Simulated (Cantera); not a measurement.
Standard-state values (1 bar) from the NASA 1993 polynomials, evaluated with Cantera. Values are per mole of reaction as written; species without (g) are pure solids or liquids, kept so even where they would boil at 1 bar. VO: taken at fixed stoichiometry.

Problem. Between 2048 and 2798 K, where is each reaction favourable under standard conditions?
- 3 N₂(g) + 2 V₂O₅ = 4 VO + 6 NO(g)

Solution. 
- 3 N₂(g) + 2 V₂O₅ = 4 VO + 6 NO(g): ΔG° is 910 kJ at 2048 K and 515 kJ at 2798 K; it stays positive (K < 1). ΔH° is 1987 kJ and ΔS° 526 J/K at 2798 K.
